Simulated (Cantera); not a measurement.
Cantera run:

```python
import numpy as np
import cantera as ct

gas_names = """
    CO K CO2 O
""".split()
cond_names = """
    K2CO3(s) K2CO3(L) K(cr) K(L)
""".split()


# ... load() reads the species with a 1 bar reference pressure and builds the phases ...
species = {s.name: s for s in load("nasa_gas.yaml", gas_names) + load("nasa_condensed.yaml", cond_names)}
# Each term lists the table entries of one substance; the one whose range holds T is used.
reactions = {
    'CO(g) + K2CO3 = 2 K(g) + 2 CO2(g)':
        [(-1, ['CO']), (-1, ['K2CO3(s)', 'K2CO3(L)']), (2, ['K']), (2, ['CO2'])],
    'K2CO3 = CO2(g) + O(g) + 2 K':
        [(-1, ['K2CO3(s)', 'K2CO3(L)']), (1, ['CO2']), (1, ['O']), (2, ['K(cr)', 'K(L)'])],
}


def pick(names, T):
    return next(species[n] for n in names if species[n].thermo.min_temp <= T <= species[n].thermo.max_temp)


results = []
for label, terms in reactions.items():
    print(label)
    print("     T/K   dH/kJ  dS/(J/K)   dG/kJ   log10 K")
    for T in [300, 400, 475, 550, 625, 700]:
        used = [(nu, pick(names, T)) for nu, names in terms]
        dH = sum(nu * s.thermo.h(T) for nu, s in used) / 1e6
        dS = sum(nu * s.thermo.s(T) for nu, s in used) / 1e3
        dG = dH - T * dS / 1e3
        logK = -dG * 1e6 / (ct.gas_constant * T * np.log(10))
        results.append((label, T, dH, dS, dG, logK, [s.name for _, s in used]))
        print(f"{T:8g} {dH:8.1f} {dS:8.1f} {dG:8.1f} {logK:8.2f}")
```

Output:

```
CO(g) + K2CO3 = 2 K(g) + 2 CO2(g)
     T/K   dH/kJ  dS/(J/K)   dG/kJ   log10 K
     300    651.6    394.9    533.2   -92.83
     400    648.6    386.1    494.1   -64.53
     475    645.9    380.1    465.4   -51.18
     550    643.0    374.3    437.1   -41.51
     625    639.7    368.6    409.3   -34.20
     700    636.0    363.1    381.8   -28.49
K2CO3 = CO2(g) + O(g) + 2 K
     T/K   dH/kJ  dS/(J/K)   dG/kJ   log10 K
     300   1005.9    348.7    901.3  -156.92
     400   1010.7    363.2    865.5  -113.02
     475   1010.3    362.1    838.3   -92.18
     550   1009.2    360.1    811.2   -77.04
     625   1007.7    357.5    784.3   -65.54
     700   1005.6    354.4    757.6   -56.53
```

Standard-state values (1 bar) from the NASA 1993 polynomials, evaluated with Cantera. Condensed species are held in their standard states even where they would react or evaporate.
